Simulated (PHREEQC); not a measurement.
PHREEQC input (ion-association model, wateq4f.dat):

```
SOLUTION 1
  temp 20
  units mol/kgw
  pH 7 charge
  Br 0.23
  Cl 0.00084
  Ca 0.00042
  S(6) 0.013
  Mn(2) 0.013
END
```

Output (species under 1e-08 mol/kgw left out):

```
Initial solution 1.

-----------------------------Solution composition------------------------------

	Elements           Molality       Moles

	Br                2.300e-01   2.300e-01
	Ca                4.200e-04   4.200e-04
	Cl                8.400e-04   8.400e-04
	Mn(2)             1.300e-02   1.300e-02
	S(6)              1.300e-02   1.300e-02

----------------------------Description of solution----------------------------

                                       pH  =   0.762      Charge balance
                                       pe  =   4.000
                        Activity of water  =   0.992
                 Ionic strength (mol/kgw)  =   2.604e-01
                       Mass of water (kg)  =   1.000e+00
                 Total alkalinity (eq/kg)  =  -2.300e-01
                       Temperature (°C)  =  20.00
                  Electrical balance (eq)  =  -3.748e-14
 Percent error, 100*(Cat-|An|)/(Cat+|An|)  =  -0.00
                               Iterations  =   8
                                  Total H  = 1.112424e+02
                                  Total O  = 5.555822e+01

----------------------------Distribution of species----------------------------

                                               Log       Log       Log    mole V
   Species          Molality    Activity  Molality  Activity     Gamma  cm³/mol

   H+              2.192e-01   1.729e-01    -0.659    -0.762    -0.103      0.00
   H2O             5.551e+01   9.919e-01     1.744    -0.004     0.000     18.05
Br            2.300e-01
   Br-             2.300e-01   1.700e-01    -0.638    -0.770    -0.131     (0)
Ca            4.200e-04
   Ca+2            3.942e-04   1.193e-04    -3.404    -3.924    -0.519     (0)
   CaHSO4+         1.490e-05   1.101e-05    -4.827    -4.958    -0.131     (0)
   CaSO4           1.086e-05   1.153e-05    -4.964    -4.938     0.026     (0)
Cl            8.400e-04
   Cl-             8.275e-04   5.739e-04    -3.082    -3.241    -0.159     (0)
   MnCl+           1.252e-05   9.057e-06    -4.902    -5.043    -0.141     (0)
Mn(2)         1.300e-02
   Mn+2            1.269e-02   3.873e-03    -1.897    -2.412    -0.515     (0)
   MnSO4           2.992e-04   3.176e-04    -3.524    -3.498     0.026     (0)
   MnCl+           1.252e-05   9.057e-06    -4.902    -5.043    -0.141     (0)
S(6)          1.300e-02
   HSO4-           1.078e-02   7.677e-03    -1.968    -2.115    -0.147     (0)
   SO4-2           1.899e-03   5.081e-04    -2.721    -3.294    -0.573     (0)
   MnSO4           2.992e-04   3.176e-04    -3.524    -3.498     0.026     (0)
   CaHSO4+         1.490e-05   1.101e-05    -4.827    -4.958    -0.131     (0)
   CaSO4           1.086e-05   1.153e-05    -4.964    -4.938     0.026     (0)

------------------------------Saturation indices-------------------------------

  Phase               SI** log IAP   log K(293 K,   1 atm)

  Birnessite      -34.97      8.63   43.60  MnO2
  Gypsum           -2.64     -7.22   -4.58  CaSO4:2H2O
  H2(g)            -9.52    -12.65   -3.13  H2
  H2O(g)           -1.65     -0.00    1.64  H2O
  Hausmannite     -55.44      6.85   62.29  Mn3O4
  Manganite       -21.47      3.87   25.34  MnOOH
  MnCl2:4H2O      -11.40     -8.91    2.49  MnCl2:4H2O
  MnSO4            -8.57     -5.71    2.86  MnSO4
  Nsutite         -33.93      8.63   42.56  MnO2
  O2(g)           -65.87    -68.72   -2.85  O2
  Portlandite     -25.59     -2.41   23.19  Ca(OH)2
  Pyrochroite     -16.09     -0.89   15.20  Mn(OH)2
  Pyrolusite      -33.56      8.63   42.19  MnO2

**For a gas, SI = log10(fugacity). Fugacity = pressure * phi / 1 atm.
  For ideal gases, phi = 1.
```

No solid was allowed to form. Rows of some solids may be left out of the saturation table. The pe isn't typed and stays at its default of 4, so the indices of metals, sulfur and redox gases mean little.
